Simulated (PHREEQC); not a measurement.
0.017 mol of Quartz (SiO2) reacts with 1 kg of water holding 0.025 mol/kgw KCl at 25 °C by the database's rate law, with 0.93 m² per mol, salt factor 1. Oxygen is held at 0.21 atm. CO2 is held at log p = -1.5 (atm). Nothing may precipitate in this run.

All values are PHREEQC results (ion-association model, phreeqc.dat), not measurements.

Q: Predict SI of Quartz at time (s) = 2.50e7, 1.88e8, 2.00e8.

A: 
```
time (s)  SI of Quartz
--------  ------------
2.50e7           -4.11
1.88e8           -3.24
2.00e8           -3.21
```

Complexes and solids missing from the database can't appear.
